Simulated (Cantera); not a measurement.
An adiabatic, constant-pressure homogeneous reactor starts with 7.13 % C2H4, 19.5 % O2, 73.4 % N2, at 1600 K and 500000 Pa.

Computed with Cantera and GRI-Mech 3.0 (53 species, 325 reactions). GRI-Mech 3.0 was tuned for natural gas; its chemistry of ethylene as a main component is partial and can be far from experiment. Above 3000 K some thermodynamic fits are extrapolated.

x: mole fraction; the columns are a selection and need not sum to one.

```json
[
 {"t (s)": "3.00e-6", "T (K)": "1601", "x C2H4": "0.0708", "x O2": "0.194", "x CO2": "5.96e-7", "x C2H2": "4.67e-5", "x CH2": "5.03e-8", "x H2": "0.000152", "x H": "3.80e-5"},
 {"t (s)": "9.17e-6", "T (K)": "…", "x C2H4": "<1e-12", "x O2": "…", "x CO2": "…", "x C2H2": "<1e-12", "x CH2": "<1e-12", "x H2": "…", "x H": "…"},
 {"t (s)": "2.80e-5", "T (K)": "2988", "x C2H4": "<1e-12", "x O2": "0.0197", "x CO2": "0.0598", "x C2H2": "<1e-12", "x CH2": "<1e-12", "x H2": "0.0168", "x H": "0.0107"},
 {"t (s)": "8.57e-5", "T (K)": "3013", "x C2H4": "<1e-12", "x O2": "0.0175", "x CO2": "0.0613", "x C2H2": "<1e-12", "x CH2": "<1e-12", "x H2": "0.0164", "x H": "0.00951"},
 {"t (s)": "0.000262", "T (K)": "3004", "x C2H4": "<1e-12", "x O2": "0.0158", "x CO2": "0.0607", "x C2H2": "<1e-12", "x CH2": "<1e-12", "x H2": "0.0168", "x H": "0.00934"},
 {"t (s)": "0.000801", "T (K)": "3002", "x C2H4": "<1e-12", "x O2": "0.0154", "x CO2": "0.0606", "x C2H2": "<1e-12", "x CH2": "<1e-12", "x H2": "0.0169", "x H": "0.00930"},
 {"t (s)": "0.00245", "T (K)": "3002", "x C2H4": "<1e-12", "x O2": "0.0154", "x CO2": "0.0606", "x C2H2": "<1e-12", "x CH2": "<1e-12", "x H2": "0.0169", "x H": "0.00929"},
 {"t (s)": "0.00749", "T (K)": "3002", "x C2H4": "<1e-12", "x O2": "0.0154", "x CO2": "0.0606", "x C2H2": "<1e-12", "x CH2": "<1e-12", "x H2": "0.0169", "x H": "0.00929"},
 {"t (s)": "0.0229", "T (K)": "3002", "x C2H4": "<1e-12", "x O2": "0.0154", "x CO2": "0.0606", "x C2H2": "<1e-12", "x CH2": "<1e-12", "x H2": "0.0169", "x H": "0.00929"},
 {"t (s)": "0.0700", "T (K)": "3002", "x C2H4": "<1e-12", "x O2": "0.0154", "x CO2": "0.0606", "x C2H2": "<1e-12", "x CH2": "<1e-12", "x H2": "0.0169", "x H": "0.00929"},
 {"t (s)": "0.214", "T (K)": "3002", "x C2H4": "<1e-12", "x O2": "0.0154", "x CO2": "0.0606", "x C2H2": "<1e-12", "x CH2": "<1e-12", "x H2": "0.0169", "x H": "0.00929"},
 {"t (s)": "0.654", "T (K)": "3002", "x C2H4": "<1e-12", "x O2": "0.0154", "x CO2": "0.0606", "x C2H2": "<1e-12", "x CH2": "<1e-12", "x H2": "0.0169", "x H": "0.00929"},
 {"t (s)": "2.00", "T (K)": "3002", "x C2H4": "<1e-12", "x O2": "0.0154", "x CO2": "0.0606", "x C2H2": "<1e-12", "x CH2": "<1e-12", "x H2": "0.0169", "x H": "0.00929"}
]
```

### Question
Complete the blanks.

### Answer

- 9.17e-6, T (K): 2741
- 9.17e-6, x O2: 0.0257
- 9.17e-6, x CO2: 0.0487
- 9.17e-6, x H2: 0.0209
- 9.17e-6, x H: 0.0210
